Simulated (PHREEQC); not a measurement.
A solution holds 0.018 mol NH4HF2, 8e-05 mol H2SiF6, 0.15 mol H3PO4 and 0.071 mol H2SO4 per kg of water, at 25 °C. It is in equilibrium with CO2 at log p = -2 (atm). Otherwise closed; pH follows from the charge balance.

Equilibrium calculation in PHREEQC: ion-association model, phreeqc.dat.

This is a speciation only: nothing precipitates in the calculation.

**Question.** Order these S species by the share of S that they hold, largest first: HSO4-, NH4SO4-, SO4-2.

**Answer.** HSO4- (75 %), SO4-2 (24 %), NH4SO4- (1.7 %)

The pH is 1.14 and the ionic strength 0.122 mol/kgw. SiF6-2 is the database's only silicon fluoride.
